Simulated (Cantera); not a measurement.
What does this Cantera script print?

```python
import numpy as np
import cantera as ct

gas = ct.Solution("gri30.yaml")
gas.TPX = 1225, 620000, {'C2H4': 0.0097, 'O2': 0.016, 'N2': 1}
inlet = ct.Reservoir(gas, clone=True)

reactor = ct.IdealGasConstPressureReactor(gas, energy="off", clone=False)
exhaust = ct.Reservoir(gas, clone=True)
tau = [17, 4.8, 1.3, 0.37, 0.1, 0.028, 0.0078, 0.0022, 0.0006][0]
for a, b in ((inlet, reactor), (reactor, exhaust)):
    ct.MassFlowController(a, b, mdot=lambda t: reactor.mass / tau)
net = ct.ReactorNet([reactor])
show = ['C2H4', 'O2', 'C2H2', 'NO', 'CH2O', 'O']

rows = []
print(f"{'tau/s':>10s}{'T/K':>9s}" + "".join(f"{s:>11s}" for s in show))
for tau in [17, 4.8, 1.3, 0.37, 0.1, 0.028, 0.0078, 0.0022, 0.0006]:
    net.initial_time = 0.0
    net.advance(30 * tau)
    before = gas.X
    net.advance(40 * tau)
    drift = np.max(np.abs(gas.X - before) / (gas.X + 1e-9))
    rows.append([gas.T, *gas[show].X, drift])
    print(f"{tau:10.3e}{gas.T:9.1f}" + "".join(f"{x:11.3e}" for x in gas[show].X))
```

It prints:

```
     tau/s      T/K       C2H4         O2       C2H2         NO       CH2O          O
 1.700e+01   1225.0  3.017e-04  1.189e-04  5.750e-04  9.512e-11  1.715e-06  4.360e-10
 4.800e+00   1225.0  3.757e-04  2.132e-04  5.308e-04  1.830e-10  3.290e-06  1.499e-09
 1.300e+00   1225.0  4.951e-04  3.856e-04  4.656e-04  3.636e-10  6.420e-06  5.293e-09
 3.700e-01   1225.0  6.734e-04  6.900e-04  3.886e-04  7.079e-10  1.235e-05  1.722e-08
 1.000e-01   1225.0  9.623e-04  1.285e-03  3.091e-04  1.327e-09  2.486e-05  5.421e-08
 2.800e-02   1225.0  1.403e-03  2.312e-03  2.541e-04  2.075e-09  4.891e-05  1.446e-07
 7.800e-03   1225.0  2.084e-03  3.897e-03  2.271e-04  2.681e-09  9.168e-05  3.347e-07
 2.200e-03   1225.0  3.061e-03  5.975e-03  2.141e-04  2.974e-09  1.554e-04  6.914e-07
 6.000e-04   1225.0  4.399e-03  8.504e-03  1.929e-04  2.849e-09  2.342e-04  1.350e-06
```

Detailed kinetics in Cantera: GRI-Mech 3.0 (53 species, 325 reactions). GRI-Mech 3.0 was tuned for natural gas; its chemistry of ethylene as a main component is partial and can be far from experiment.
